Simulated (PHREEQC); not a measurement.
Part of a PHREEQC output (ion-association model, phreeqc.dat) (species under 1e-09 mol/kgw left out):

```
Initial solution 1.

-----------------------------Solution composition------------------------------

	Elements           Molality       Moles

	C(4)              1.150e-01   1.150e-01
	Cl                1.600e-01   1.600e-01
	Na                2.800e-01   2.800e-01

----------------------------Description of solution----------------------------

                                       pH  =   8.294      Charge balance
                                       pe  =   4.000
    Specific Conductance (µS/cm,  25°C)  = 23292
                        Density (g/cm³)  =   1.01068
                               Volume (L)  =   1.00833
                        Activity of water  =   0.991
                 Ionic strength (mol/kgw)  =   2.714e-01
                       Mass of water (kg)  =   1.000e+00
                 Total alkalinity (eq/kg)  =   1.200e-01
                       Total CO2 (mol/kg)  =   1.150e-01
                       Temperature (°C)  =  25.00
                  Electrical balance (eq)  =   1.461e-17
 Percent error, 100*(Cat-|An|)/(Cat+|An|)  =   0.00
                               Iterations  =   6
                                  Total H  = 1.111208e+02
                                  Total O  = 5.585042e+01

----------------------------Distribution of species----------------------------

                                               Log       Log       Log    mole V
   Species          Molality    Activity  Molality  Activity     Gamma  cm³/mol

   OH-             2.892e-06   1.972e-06    -5.539    -5.705    -0.166     -3.35
   H+              6.469e-09   5.084e-09    -8.189    -8.294    -0.105      0.00
   H2O             5.551e+01   9.908e-01     1.744    -0.004     0.000     18.07
C(4)          1.150e-01
   HCO3-           1.008e-01   7.332e-02    -0.997    -1.135    -0.138     25.77
   NaHCO3          7.649e-03   8.142e-03    -2.116    -2.089     0.027      1.80
   NaCO3-          3.379e-03   2.487e-03    -2.471    -2.604    -0.133      0.70
   CO3-2           2.413e-03   6.763e-04    -2.618    -3.170    -0.552     -3.30
   CO2             7.947e-04   8.459e-04    -3.100    -3.073     0.027     34.43
   (CO2)2          1.234e-08   1.314e-08    -7.909    -7.882     0.027     68.87
Cl            1.600e-01
   Cl-             1.600e-01   1.109e-01    -0.796    -0.955    -0.159     18.52
Na            2.800e-01
   Na+             2.690e-01   1.975e-01    -0.570    -0.704    -0.134     -0.84
   NaHCO3          7.649e-03   8.142e-03    -2.116    -2.089     0.027      1.80
   NaCO3-          3.379e-03   2.487e-03    -2.471    -2.604    -0.133      0.70

------------------------------Saturation indices-------------------------------

  Phase               SI** log IAP   log K(298 K,   1 atm)

  CO2(g)           -1.60     -3.07   -1.47  CO2
  H2(g)           -24.64    -27.74   -3.10  H2
  H2O(g)           -1.51     -0.00    1.50  H2O
  Halite           -3.23     -1.66    1.57  NaCl
  O2(g)           -34.02    -36.91   -2.89  O2

**For a gas, SI = log10(fugacity). Fugacity = pressure * phi / 1 atm.
  For ideal gases, phi = 1.
```

Task: What share of the Na does its main species hold, and what mean charge does dissolved Na carry?

Result: Na+ holds 96 % of the Na; over all its species the charge per Na is 0.95.

No solid was allowed to form. Species that the database lacks are ignored. Rows of some solids may be left out of the saturation table. The pe isn't typed and stays at its default of 4, so the indices of metals, sulfur and redox gases mean little.
